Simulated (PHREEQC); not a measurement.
# Reverse-osmosis permeate: an equilibrium model

A made-up water analysis in mmol/kgw, 20 °C, pH 6.81, pe 1.2:

```json
[
 {"constituent": "Na", "mmol/kgw": "0.232"},
 {"constituent": "K", "mmol/kgw": "0.00313"},
 {"constituent": "Ca", "mmol/kgw": "0.0297"},
 {"constituent": "Mg", "mmol/kgw": "0.00534"},
 {"constituent": "Cl", "mmol/kgw": "0.0711"},
 {"constituent": "S(6)", "mmol/kgw": "0.0373"},
 {"constituent": "Alkalinity (meq/kgw)", "mmol/kgw": "0.147"},
 {"constituent": "Sr", "mmol/kgw": "0.000584"},
 {"constituent": "Fe(2)", "mmol/kgw": "0.0057"},
 {"constituent": "Mn(2)", "mmol/kgw": "0.00298"}
]
```

Valence states are taken as typed.

Equilibrium calculation in PHREEQC: ion-association model, wateq4f.dat.

### Question
Give the saturation index SI = log(IAP/K) of Rhodochrosite (MnCO3), Gypsum (CaSO4:2H2O), Celestite (SrSO4), before anything precipitates. Which could form?

### Answer
Rhodochrosite -1.87; Gypsum -4.46; Celestite -4.12. All of them are undersaturated. (pH 6.81.)

A positive SI says that a solid can form, not how fast.
